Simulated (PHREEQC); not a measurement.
**Metal-bearing waste water: speciation**

A solution holds 0.004 mol/kgw FeCl3, 0.0021 mol/kgw CaCl2, 0.0001 mol/kgw HCl and 0.15 mol/kgw Na2SO4, at 25 °C. Closed to the air; pH follows from the charge balance.

Computed with PHREEQC (ion-association model, wateq4f.dat).

Q: Give the saturation index SI = log(IAP/K) of Fe(OH)3(a) (Fe(OH)3), Hematite (Fe2O3), Gypsum (CaSO4:2H2O), Mirabilite (Na2SO4:10H2O), before anything precipitates. Which could form?

A: Fe(OH)3(a) +0.53; Hematite +14.87; Gypsum -0.62; Mirabilite -1.96. Supersaturated: Fe(OH)3(a), Hematite. (pH 3.58.)
